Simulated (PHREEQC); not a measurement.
PHREEQC input (Pitzer model, pitzer.dat):

```
SOLUTION 1
  temp 25
  units mol/kgw
  pH 7 charge
  Na 2.139
  C(4) 0.039
  Br 0.72
  K 0.72
END
```

Output (species under 1e-12 mol/kgw left out):

```
Initial solution 1.

-----------------------------Solution composition------------------------------

	Elements           Molality       Moles

	Br                7.200e-01   7.200e-01
	C(4)              3.900e-02   3.900e-02
	K                 7.200e-01   7.200e-01
	Na                2.139e+00   2.139e+00

----------------------------Description of solution----------------------------

                                       pH  =  14.250      Charge balance
                                       pe  =   4.000
    Specific Conductance (µS/cm,  25°C)  = 291363
                        Density (g/cm³)  =   1.13618
                               Volume (L)  =   1.03175
                        Activity of water  =   0.900
                 Ionic strength (mol/kgw)  =   2.898e+00
                       Mass of water (kg)  =   1.000e+00
                 Total alkalinity (eq/kg)  =   2.139e+00
                       Total CO2 (mol/kg)  =   3.900e-02
                       Temperature (°C)  =  25.00
                  Electrical balance (eq)  =   1.273e-11
 Percent error, 100*(Cat-|An|)/(Cat+|An|)  =   0.00
                               Iterations  =  20
                         Gamma iterations  =   4
                      Osmotic coefficient  =   1.03107
                         Density of water  =   0.99704
                                  Total H  = 1.130734e+02
                                  Total O  = 5.768422e+01

----------------------------Distribution of species----------------------------

                                                    MacInnes  MacInnes
                                MacInnes       Log       Log       Log    mole V
   Species          Molality    Activity  Molality  Activity     Gamma  cm³/mol

   OH-             2.061e+00   1.619e+00     0.314     0.209    -0.105      0.63
   H2O             5.551e+01   8.999e-01     1.744    -0.046     0.000     18.07
Br            7.200e-01
   Br-             7.200e-01   4.012e-01    -0.143    -0.397    -0.254     25.87
C(4)          3.900e-02
   CO3-2           3.900e-02   3.203e-03    -1.409    -2.494    -1.085      4.18
   HCO3-           8.534e-07   3.934e-07    -6.069    -6.405    -0.336     31.11
K             7.200e-01
   K+              7.200e-01   5.447e-01    -0.143    -0.264    -0.121     10.75
Na            2.139e+00
   Na+             2.139e+00   1.435e+00     0.330     0.157    -0.173      0.45

------------------------------Saturation indices-------------------------------

  Phase               SI** log IAP   log K(298 K,   1 atm)

  CO2(g)          -12.80    -14.27   -1.47  CO2
  H2O(g)           -1.55     -0.05    1.50  H2O
  Kalicinite       -7.07    -17.01   -9.94  KHCO3
  Nahcolite        -5.85    -16.59  -10.74  NaHCO3
  Natron           -1.81     -2.64   -0.82  Na2CO3:10H2O
  Trona            -7.48    -18.86  -11.38  Na3H(CO3)2:2H2O

**For a gas, SI = log10(fugacity). Fugacity = pressure * phi / 1 atm.
  For ideal gases, phi = 1.
```

No solid was allowed to form. Complexes and solids missing from the database can't appear. In brines, pH and single-ion activities rest on the MacInnes convention. Rows of some solids may be left out of the saturation table. The pe isn't typed and stays at its default of 4, so the indices of metals, sulfur and redox gases mean little.
